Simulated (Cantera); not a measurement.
Cantera with NASA thermochemical tables; ideal gases at 1 bar, condensed phases pure. Values are per mole of reaction as written; species without (g) are pure solids or liquids, kept so even where they would boil at 1 bar. TiO: taken at fixed stoichiometry.

N(g) + 6 TiO2 = 2 Ti3O5 + NO2(g), with ΔH° = 311.7 kJ and ΔS° = 43.7 J/K at 300 K.

Problem. How far is the shortcut ΔG° ≈ ΔH°(300 K) − T·ΔS°(300 K) from the full temperature-dependent value at 925, 1000, 1075, 1150, 1225, 1300 K?

Solution. 
| T (K) | shortcut (kJ) | full (kJ) | difference (kJ) | difference in log10 K |
|---|---|---|---|---|
| 925 | 271.2 | 244.8 | 26.5 | -1.50 |
| 1000 | 268.0 | 237.6 | 30.4 | -1.59 |
| 1075 | 264.7 | 230.4 | 34.3 | -1.67 |
| 1150 | 261.4 | 223.2 | 38.2 | -1.74 |
| 1225 | 258.1 | 215.9 | 42.2 | -1.80 |
| 1300 | 254.9 | 208.5 | 46.3 | -1.86 |
The shortcut ignores the heat-capacity change of the reaction.
